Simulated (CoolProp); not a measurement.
CHF3 (R23) at 288.23 K and 17.6 MPa flows at 1.6 m/s in a round tube of 2 mm bore and 15 µm roughness, fully developed (64/Re and Nu = 3.66 if laminar; Colebrook and Gnielinski if turbulent). Each further row changes one setting.

The numbers come from the reference Helmholtz-energy equation of state, Penoncello 2003 in CoolProp.

```tsv
case	Reynolds number	Darcy friction factor	pressure drop (Pa/m)	heat-transfer coefficient (W/(m² K))	mass flow (kg/h)
as stated	31400	(withheld)	26100	7890	20.2
velocity 3.2 m/s	62900	0.0356	(withheld)	15600	40.3
diameter 4 mm	62900	(withheld)	10600	6680	(withheld)
```

Problem. Complete the blanks.

Solution. 
- as stated, Darcy friction factor: 0.0366
- velocity 3.2 m/s, pressure drop (Pa/m): 102000
- diameter 4 mm, Darcy friction factor: 0.0296
- diameter 4 mm, mass flow (kg/h): 80.7

Viscosity comes from a separate model (Shan 2000). Thermal conductivity comes from a separate model (Shan 2000).
